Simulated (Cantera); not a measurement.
Source: NASA polynomial tables (part measured, part estimated), evaluated in Cantera. Values are per mole of reaction as written; species without (g) are pure solids or liquids, kept so even where they would boil at 1 bar.

2 Ti + Ti₃O₅ ⇌ 5 TiO(g)

```
T (K)    ΔH° (kJ)   ΔS° (J/K)    ΔG° (kJ)     log10 K  condensed phases
-----  ----------  ----------  ----------  ----------  ----------------
750    (withheld)  (withheld)  (withheld)  (withheld)   Ti(α), Ti₃O₅(s)
850        2681.8       880.3      1933.5     -118.82   Ti(α), Ti₃O₅(s)
950        2673.8       871.5      1845.9     -101.50   Ti(α), Ti₃O₅(s)
1050       2665.2       862.8      1759.2      -87.51   Ti(α), Ti₃O₅(s)
1150       2654.8       853.4      1673.4      -76.01   Ti(α), Ti₃O₅(s)
1250       2638.4       839.5      1589.0      -66.40   Ti(β), Ti₃O₅(s)
1350   (withheld)  (withheld)  (withheld)  (withheld)   Ti(β), Ti₃O₅(s)
1450       2618.9       825.0      1422.6      -51.25   Ti(β), Ti₃O₅(s)
1550       2608.0       817.8      1340.5      -45.17   Ti(β), Ti₃O₅(s)
1650       2596.4       810.5      1259.0      -39.86   Ti(β), Ti₃O₅(s)
```

**Question.** Complete the blanks.

**Answer.** 
- 750, ΔH° (kJ): 2689.2
- 750, ΔS° (J/K): 889.5
- 750, ΔG° (kJ): 2022.0
- 750, log10 K: -140.82
- 1350, ΔH° (kJ): 2629.0
- 1350, ΔS° (J/K): 832.3
- 1350, ΔG° (kJ): 1505.5
- 1350, log10 K: -58.25
